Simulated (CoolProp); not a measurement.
CHF3 (R23) at 297.17 K and 23.8 MPa flows at 2 m/s in a round tube of 12.7 mm bore and 45 µm roughness, fully developed (64/Re and Nu = 3.66 if laminar; Colebrook and Gnielinski if turbulent). Each further row changes one setting.

The numbers come from the reference Helmholtz-energy equation of state, Penoncello 2003 in CoolProp.

```tsv
case	Reynolds number	Darcy friction factor	pressure drop (Pa/m)	heat-transfer coefficient (W/(m² K))	mass flow (kg/h)
as stated	246000	0.0279	4930	7930	1020
velocity 4 m/s	492000	0.0277	19500	15800	2040
diameter 25.4 mm	492000	0.0231	2040	6720	4090
```

Viscosity comes from a separate model (Shan 2000). Thermal conductivity comes from a separate model (Shan 2000).
